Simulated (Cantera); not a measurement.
An isothermal, constant-pressure homogeneous reactor starts with C2H4 : O2 : N2 = 0.017 : 0.029 : 1 (molar parts), equivalence ratio 1.8, at 1148 K and 9.87 atm.

Computed with Cantera and GRI-Mech 3.0 (53 species, 325 reactions). GRI-Mech 3.0 was tuned for natural gas; its chemistry of ethylene as a main component is partial and can be far from experiment. The temperature is held fixed by assumption; the heat of reaction is taken as removed at once.

One state of this run: x C2H4 = 0.000607; x O2 = 1.59e-10; x CH2O = 2.08e-9; x H2O2 = <1e-12; x N2O = 4.44e-11; x C2H2 = 0.000333; x CO = 0.0236. x: mole fraction; the columns are a selection and need not sum to one.

Question: Which value of t (s) does it belong to?
(A) 7.91
(B) 0.550
(C) 0.000700
(D) 0.00266

Answer: A, 7.91
